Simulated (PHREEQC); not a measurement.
0.029 g of hydrous ferric oxide (600 m²/g; 0.2 weak and 0.005 strong sites per Fe, Dzombak-Morel constants, diffuse double layer) in 1 kg of water with 0.05 mol/kgw of an inert sodium salt and 0.00011 mol CdCl2, 6.2e-06 mol NaF and 0.0001 mol PbCl2, at 25 °C; the pH is set by adding NaOH or the inert anion's acid. Oxygen alone is held at its pressure in air (log pO2 = -0.68). No CO2 enters from the air. Precipitation was switched off in this run.

All values are PHREEQC results (ion-association model, wateq4f.dat), not measurements.

```tsv
pH	Cd sorbed (%)	F sorbed (%)	Pb sorbed (%)	surface charge σ (C/m²)	surface potential ψ (mV)
3	0.0	29.2	0.1	0.348	168
3.5	0.0	37.1	0.8	0.324	164
4	0.0	37.3	1.5	0.286	158
4.5	0.0	31.7	1.8	0.234	148
5	0.0	23.2	3.0	0.181	135
5.5	0.0	15.3	9.4	0.143	123
6	0.0	11.0	22.9	0.135	120
6.5	0.0	7.6	34.3	0.142	123
7	0.0	3.9	41.2	0.146	124
7.5	0.1	1.5	44.0	0.142	122
8	0.1	0.6	44.1	0.130	118
8.5	0.2	0.2	42.3	0.107	108
9	0.8	0.1	39.4	0.080	94
```

The oxide is taken as insoluble; below pH 4 it would dissolve.
